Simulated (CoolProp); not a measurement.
Saturation properties of CF3OCH3 (HFE-143m).

Model: reference Helmholtz-energy equation of state, Akasaka 2012, in CoolProp.

```csv
T (K),p (MPa),liquid density (kg/m³),vapour density (kg/m³),enthalpy of vaporisation (kJ/kg),liquid cp (kJ/(kg K))
278.9,0.3133,1153,15.10,193.6,1.411
286.3,0.3998,1130,19.15,187.8,1.433
293.7,0.5031,1107,24.04,181.7,1.458
301,0.6237,1082,29.83,175.4,1.486
308.4,0.7668,1057,36.85,168.5,1.519
315.8,0.9332,1029,45.26,161.2,1.557
323.2,1.125,1000,55.35,153.2,1.604
330.6,?,968.9,?,144.6,1.663
338,1.596,934.8,82.29,135.1,1.739
345.4,?,896.9,100.5,124.5,1.844
352.8,2.201,853.9,123.7,112.4,2.000
360.2,2.564,803.1,154.2,98.04,2.270
367.5,2.967,739.9,197.6,79.94,?
```

Problem. Fill in the missing entries.

Solution. 
- 330.6, p (MPa): 1.345
- 330.6, vapour density (kg/m³): 67.51
- 345.4, p (MPa): 1.880
- 367.5, liquid cp (kJ/(kg K)): 2.880

It boils at 249.6 K under 1 atm.
